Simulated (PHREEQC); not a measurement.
Part of a PHREEQC output (ion-association model, wateq4f.dat) (species under 1e-09 mol/kgw left out):

```
Initial solution 1.

-----------------------------Solution composition------------------------------

	Elements           Molality       Moles

	K                 2.200e-04   2.200e-04
	Na                1.400e-01   1.400e-01
	Ni                7.800e-02   7.800e-02
	P                 1.401e-01   1.401e-01
	S(6)              7.800e-02   7.800e-02

----------------------------Description of solution----------------------------

                                       pH  =   4.433      Charge balance
                                       pe  =   4.000
                        Activity of water  =   0.993
                 Ionic strength (mol/kgw)  =   3.286e-01
                       Mass of water (kg)  =   1.000e+00
                 Total alkalinity (eq/kg)  =   1.100e-04
                       Temperature (°C)  =  25.00
                  Electrical balance (eq)  =  -1.664e-10
 Percent error, 100*(Cat-|An|)/(Cat+|An|)  =  -0.00
                               Iterations  =  11
                                  Total H  = 1.112925e+02
                                  Total O  = 5.637866e+01

----------------------------Distribution of species----------------------------

                                               Log       Log       Log    mole V
   Species          Molality    Activity  Molality  Activity     Gamma  cm³/mol

   H+              4.741e-05   3.693e-05    -4.324    -4.433    -0.108      0.00
   H2O             5.551e+01   9.932e-01     1.744    -0.003     0.000     18.07
K             2.200e-04
   K+              2.057e-04   1.386e-04    -3.687    -3.858    -0.171     (0)
   KSO4-           1.428e-05   1.022e-05    -4.845    -4.990    -0.145     (0)
   KHPO4-          6.312e-08   4.521e-08    -7.200    -7.345    -0.145     (0)
Na            1.400e-01
   Na+             1.329e-01   9.582e-02    -0.876    -1.019    -0.142     (0)
   NaSO4-          7.038e-03   5.041e-03    -2.153    -2.298    -0.145     (0)
   NaHPO4-         4.363e-05   3.125e-05    -4.360    -4.505    -0.145     (0)
Ni            7.800e-02
   Ni+2            5.047e-02   1.448e-02    -1.297    -1.839    -0.542     (0)
   NiSO4           2.747e-02   2.963e-02    -1.561    -1.528     0.033     (0)
   Ni(SO4)2-2      5.822e-05   1.670e-05    -4.235    -4.777    -0.542     (0)
   NiOH+           7.345e-08   5.375e-08    -7.134    -7.270    -0.136     (0)
P             1.401e-01
   H2PO4-          1.389e-01   9.948e-02    -0.857    -1.002    -0.145     (0)
   HPO4-2          6.694e-04   1.672e-04    -3.174    -3.777    -0.602     (0)
   H3PO4           5.015e-04   5.409e-04    -3.300    -3.267     0.033     (0)
   NaHPO4-         4.363e-05   3.125e-05    -4.360    -4.505    -0.145     (0)
   KHPO4-          6.312e-08   4.521e-08    -7.200    -7.345    -0.145     (0)
S(6)          7.800e-02
   SO4-2           4.330e-02   1.050e-02    -1.363    -1.979    -0.615     (0)
   NiSO4           2.747e-02   2.963e-02    -1.561    -1.528     0.033     (0)
   NaSO4-          7.038e-03   5.041e-03    -2.153    -2.298    -0.145     (0)
   Ni(SO4)2-2      5.822e-05   1.670e-05    -4.235    -4.777    -0.542     (0)
   HSO4-           5.426e-05   3.769e-05    -4.266    -4.424    -0.158     (0)
   KSO4-           1.428e-05   1.022e-05    -4.845    -4.990    -0.145     (0)

------------------------------Saturation indices-------------------------------

  Phase               SI** log IAP   log K(298 K,   1 atm)

  Bunsenite        -5.43      7.02   12.45  NiO
  H2(g)           -16.87    -20.02   -3.15  H2
  H2O(g)           -1.51     -0.00    1.51  H2O
  Mirabilite       -2.93     -4.05   -1.11  Na2SO4:10H2O
  Morenosite       -1.48     -3.84   -2.36  NiSO4:7H2O
  Ni(OH)2          -3.78      7.02   10.80  Ni(OH)2
  Ni3(PO4)2         2.40    -28.90  -31.30  Ni3(PO4)2
  Ni4(OH)6SO4     -14.76     17.24   32.00  Ni4(OH)6SO4
  O2(g)           -49.46    -52.36   -2.89  O2
  Retgersite       -1.80     -3.84   -2.04  NiSO4:6H2O
  Thenardite       -3.84     -4.02   -0.18  Na2SO4

**For a gas, SI = log10(fugacity). Fugacity = pressure * phi / 1 atm.
  For ideal gases, phi = 1.
```

What share of the S does its main species hold, and what mean charge does dissolved S carry?

SO4-2 holds 56 % of the S; over all its species the charge per S is -1.20.

This is a speciation only: nothing precipitates in the calculation. The solution is supersaturated, for example in Ni3(PO4)2, so a real one may precipitate; this is no full list. Species that the database lacks are ignored. H3PO4, which wateq4f.dat lacks, is added to it with the constant of phreeqc.dat. The database has no phosphate complexes of Ni. Rows of some solids may be left out of the saturation table. The pe isn't typed and stays at its default of 4, so the indices of metals, sulfur and redox gases mean little.
